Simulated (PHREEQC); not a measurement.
Part of a PHREEQC output (ion-association model, phreeqc.dat) (species under 1e-09 mol/kgw left out):

```
Initial solution 1.

-----------------------------Solution composition------------------------------

	Elements           Molality       Moles

	F                 2.852e-02   2.852e-02
	N(-3)             5.100e-04   5.100e-04
	Si                2.500e-04   2.500e-04

----------------------------Description of solution----------------------------

                                       pH  =   2.391      Charge balance
                                       pe  =   4.000
    Specific Conductance (µS/cm,  24°C)  = 1653
                        Density (g/cm³)  =   0.99758
                               Volume (L)  =   1.00301
                        Activity of water  =   0.999
                 Ionic strength (mol/kgw)  =   5.120e-03
                       Mass of water (kg)  =   1.000e+00
                 Total alkalinity (eq/kg)  =  -2.801e-02
                       Temperature (°C)  =  24.00
                  Electrical balance (eq)  =  -1.558e-12
 Percent error, 100*(Cat-|An|)/(Cat+|An|)  =  -0.00
                               Iterations  =   9
                                  Total H  = 1.110415e+02
                                  Total O  = 5.550622e+01

----------------------------Distribution of species----------------------------

                                               Log       Log       Log    mole V
   Species          Molality    Activity  Molality  Activity     Gamma  cm³/mol

   H+              4.360e-03   4.068e-03    -2.361    -2.391    -0.030      0.00
   H2O             5.551e+01   9.995e-01     1.744    -0.000     0.000     18.06
F             2.852e-02
   HF              2.231e-02   2.233e-02    -1.652    -1.651     0.001     12.45
   F-              4.028e-03   3.727e-03    -2.395    -2.429    -0.034     -1.29
   HF2-            3.421e-04   3.169e-04    -3.466    -3.499    -0.033     22.05
   SiF6-2          2.500e-04   1.852e-04    -3.602    -3.732    -0.130     42.66
N(-3)         5.100e-04
   NH4+            5.100e-04   4.712e-04    -3.292    -3.327    -0.034     17.97
Si            2.500e-04
   SiF6-2          2.500e-04   1.852e-04    -3.602    -3.732    -0.130     42.66

------------------------------Saturation indices-------------------------------

  Phase               SI** log IAP   log K(297 K,   1 atm)

  Chalcedony       -6.26     -9.82   -3.56  SiO2
  H2(g)           -12.83    -15.93   -3.10  H2
  H2O(g)           -1.53     -0.00    1.53  H2O
  NH3(g)          -12.03    -10.21    1.82  NH3
  O2(g)           -57.97    -60.85   -2.89  O2
  Quartz           -5.82     -9.82   -4.00  SiO2
  SiO2(a)          -7.10     -9.82   -2.72  SiO2

**For a gas, SI = log10(fugacity). Fugacity = pressure * phi / 1 atm.
  For ideal gases, phi = 1.
```

What share of the F does its main species hold, and what mean charge does dissolved F carry?

HF holds 78 % of the F; over all its species the charge per F is -0.17.

Precipitation was switched off in this run. SiF6-2 is the database's only silicon fluoride. Rows of some solids may be left out of the saturation table. The pe isn't typed and stays at its default of 4, so the indices of metals, sulfur and redox gases mean little. The printed conductance leaves out ions that have no diffusion coefficient in the database.
